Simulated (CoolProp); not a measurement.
A single-stage vapour-compression cycle with the fluid: evaporating at 304.15 K (dew point), condensing at 354.15 K (bubble point), superheat 0 K, subcooling 2 K, compressor efficiency 0.8, no pressure losses. The same conditions are run with several fluids, on thermodynamics alone (safety and materials aside).

The numbers come from the reference Helmholtz-energy equation of state of each fluid (R124: de Vries 1995; vinyl chloride: Thol 2022; diethyl ether: Thol 2014; n-perfluoropentane: Gao 2022; R1234yf: Lemmon 2022; 1,2-dichloroethane: Thol 2015) in CoolProp.

**Question.** Rank R124, vinyl chloride, diethyl ether, n-perfluoropentane, R1234yf, 1,2-dichloroethane by cooling COP, highest first.

**Answer.** 1,2-dichloroethane (4.35), vinyl chloride (4.00), diethyl ether (3.86), R124 (3.39), n-perfluoropentane (2.72), R1234yf (2.68)

```csv
fluid,pressure ratio,discharge temperature (K),refrigerating effect (kJ/kg),volumetric capacity (kJ/m³)
R124,3.51,355.5,84.0,2370
vinyl chloride,3.37,381.7,239,3040
diethyl ether,4.62,354.1,243,667
n-perfluoropentane,4.53,354.2,36.8,480
R1234yf,3.19,357.7,64.2,2880
"1,2-dichloroethane",6.73,382.3,288,158
```

The compression ends wet for: diethyl ether; n-perfluoropentane.
